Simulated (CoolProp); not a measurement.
The fluid at 330.84 K and 0.194 MPa is compressed adiabatically to 0.429 MPa with isentropic efficiency 0.7. The same conditions are run with several fluids, on thermodynamics alone (safety and materials aside).

Values from CoolProp's reference Helmholtz-energy equation of state of each fluid (c-C4F8 (RC318): Platzer 1990; R114: Platzer 1990; CF3OCH3 (HFE-143m): Akasaka 2012; hydrogen sulfide: Lemmon 2006; vinyl chloride: Thol 2022). The equations of Platzer and Polt are older, rougher fits.

### Question
Rank c-C4F8 (RC318), R114, CF3OCH3 (HFE-143m), hydrogen sulfide, vinyl chloride by work (kJ/kg), highest first.

### Answer
hydrogen sulfide (99.6), vinyl chloride (51.2), CF3OCH3 (HFE-143m) (30.9), R114 (17.6), c-C4F8 (RC318) (15.0)

```csv
fluid,final temperature (K),final density (kg/m³)
c-C4F8 (RC318),350.8,31.9
R114,357.6,26.8
CF3OCH3 (HFE-143m),364.1,14.9
hydrogen sulfide,428.1,4.15
vinyl chloride,385.9,8.66
```
